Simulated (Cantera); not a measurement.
Reactions in the system B-H-O

Standard-state values (1 bar) from the NASA 1993 polynomials, evaluated with Cantera. Values are per mole of reaction as written; species without (g) are pure solids or liquids, kept so even where they would boil at 1 bar.

B + H2O2(g) = H(g) + HBO2(g)

```json
[
 {"T (K)": "1725", "ΔH° (kJ)": "-205.9", "ΔS° (J/K)": "117.6", "ΔG° (kJ)": "-408.8", "log10 K": "12.38"},
 {"T (K)": "1775", "ΔH° (kJ)": "-206.1", "ΔS° (J/K)": "117.5", "ΔG° (kJ)": "-414.7", "log10 K": "12.20"},
 {"T (K)": "1825", "ΔH° (kJ)": "-206.4", "ΔS° (J/K)": "117.4", "ΔG° (kJ)": "-420.6", "log10 K": "12.04"},
 {"T (K)": "1875", "ΔH° (kJ)": "-206.6", "ΔS° (J/K)": "117.3", "ΔG° (kJ)": "-426.5", "log10 K": "11.88"},
 {"T (K)": "1925", "ΔH° (kJ)": "-206.9", "ΔS° (J/K)": "117.1", "ΔG° (kJ)": "-432.3", "log10 K": "11.73"},
 {"T (K)": "1975", "ΔH° (kJ)": "-207.1", "ΔS° (J/K)": "117.0", "ΔG° (kJ)": "-438.2", "log10 K": "11.59"},
 {"T (K)": "2025", "ΔH° (kJ)": "-207.4", "ΔS° (J/K)": "116.8", "ΔG° (kJ)": "-444.0", "log10 K": "11.45"},
 {"T (K)": "2075", "ΔH° (kJ)": "-207.7", "ΔS° (J/K)": "116.7", "ΔG° (kJ)": "-449.9", "log10 K": "11.32"}
]
```
